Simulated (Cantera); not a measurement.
## Dilute partial oxidation

An isothermal, constant-pressure homogeneous reactor starts with 2.28 % C2H4, 2.75 % O2, 95.0 % N2, equivalence ratio 2.5, at 1500 K and 1.01 bar.

Model: GRI-Mech 3.0 (53 species, 325 reactions), integrated in Cantera. GRI-Mech 3.0 was tuned for natural gas; its chemistry of ethylene as a main component is partial and can be far from experiment. The temperature is held fixed by assumption; the heat of reaction is taken as removed at once.

| t (s) | x C2H4 | x O2 | x H2O | x CH4 | x HCN | x C2H |
|---|---|---|---|---|---|---|
| 1.00e-5 | 0.0228 | 0.0275 | 4.08e-9 | 9.99e-11 | <1e-12 | <1e-12 |
| 2.90e-5 | 0.0228 | 0.0275 | 2.24e-7 | 9.04e-9 | <1e-12 | 1.13e-12 |
| 8.42e-5 | 0.0156 | 0.0220 | 0.00281 | 0.000232 | 2.28e-7 | 8.57e-7 |
| 0.000244 | 0.00263 | 0.00659 | 0.0129 | 0.00129 | 3.94e-6 | 3.09e-7 |
| 0.000709 | 0.000576 | 0.00249 | 0.0159 | 0.00137 | 6.07e-6 | 1.01e-7 |
| 0.00206 | 0.000197 | 0.000998 | 0.0171 | 0.00133 | 6.77e-6 | 3.39e-8 |
| 0.00597 | 9.23e-5 | 0.000389 | 0.0174 | 0.00134 | 6.93e-6 | 1.27e-8 |
| 0.0173 | 5.01e-5 | 0.000136 | 0.0174 | 0.00137 | 6.97e-6 | 5.15e-9 |
| 0.0503 | 3.45e-5 | 3.79e-5 | 0.0172 | 0.00140 | 6.97e-6 | 2.29e-9 |
| 0.146 | 3.08e-5 | 5.55e-6 | 0.0168 | 0.00141 | 6.97e-6 | 1.39e-9 |
| 0.423 | 3.12e-5 | 6.99e-8 | 0.0161 | 0.00141 | 6.96e-6 | 1.22e-9 |
| 1.23 | 3.24e-5 | <1e-12 | 0.0149 | 0.00140 | 6.92e-6 | 1.16e-9 |
| 3.56 | 3.26e-5 | <1e-12 | 0.0139 | 0.00136 | 6.77e-6 | 1.08e-9 |
| 10.3 | 3.07e-5 | <1e-12 | 0.0131 | 0.00126 | 6.34e-6 | 9.29e-10 |
| 30.0 | 2.55e-5 | <1e-12 | 0.0115 | 0.00107 | 5.40e-6 | 6.52e-10 |
x: mole fraction; the columns are a selection and need not sum to one.

Equilibrium at this temperature and pressure: C2H4 <1e-12, O2 <1e-12, H2O 0.00640, CH4 1.48e-9, HCN 1.13e-7, C2H <1e-12 (gas phase only).
